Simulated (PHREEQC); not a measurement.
Solution (25 °C): 44 mmol/kgw MnSO4 and 4.6 mmol/kgw NaAsO2. Closed to the air; pH follows from the charge balance.

Equilibrium calculation in PHREEQC: ion-association model, wateq4f.dat.

Task: The ionic strength comes out as 0.110 mol/kgw. What activity coefficients do Mn+2, SO4-2, NaSO4-, OH-, MnOH+ get?

Result: Mn+2 0.39, SO4-2 0.36, NaSO4- 0.78, OH- 0.75, MnOH+ 0.78.

Precipitation was switched off in this run. Examples of supersaturated solids here: Pyrochroite. Others may be too. Complexes and solids missing from the database can't appear.
